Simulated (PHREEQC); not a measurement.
0.25 mol of Quartz (SiO2) reacts with 1 kg of water at 60 °C by the database's rate law, with 1.1 m² per mol, salt factor 1. O2 is buffered at 0.21 atm. CO2 is held at log p = -1.5 (atm). No other solid was allowed to form.

Base run: PHREEQC, ion-association model, phreeqc.dat. Each further column changes one thing. The table gives dissolved Si (mol/kgw).

```tsv
time (s)	base	surface area ten times larger	temperature from 60 to 75 °C
1.25e7	3.15e-6	3.01e-5	1.26e-5
2.50e7	6.26e-6	5.71e-5	2.49e-5
3.75e7	9.35e-6	8.15e-5	3.69e-5
6.25e7	1.54e-5	0.000123	5.98e-5
7.50e7	1.84e-5	0.000141	7.07e-5
8.75e7	2.14e-5	0.000157	8.14e-5
1.12e8	2.72e-5	0.000185	0.000102
1.25e8	3.00e-5	0.000196	0.000112
1.38e8	3.29e-5	0.000207	0.000121
1.50e8	3.57e-5	0.000216	0.000130
1.62e8	3.85e-5	0.000225	0.000139
1.88e8	4.39e-5	0.000240	0.000156
2.00e8	4.66e-5	0.000246	0.000165
```

At this temperature some constants are extrapolated from 25 °C, and those without enthalpy data are left unchanged.
